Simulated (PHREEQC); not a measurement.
A made-up water analysis in mmol/kgw, 45 °C, pH 8.45, pe 10.5:

```csv
constituent,mmol/kgw
Na,133
K,28.4
Ca,10.3
Mg,1.25
Cl,163
S(6),12.1
Alkalinity (meq/kgw),0.121
O(0) (counted as O atoms),0.52
Cd,1.35
```

Valence states are taken as typed.

Equilibrium calculation in PHREEQC: ion-association model, wateq4f.dat.

### Question
Give the saturation index SI = log(IAP/K) of Halite (NaCl), Gypsum (CaSO4:2H2O), before anything precipitates. Which could form?

### Answer
Halite -3.58; Gypsum -0.60. All of them are undersaturated. (pH 8.45.)

Away from 25 °C the constants follow the database's enthalpies or fits; those with neither stay at their 25 °C values.
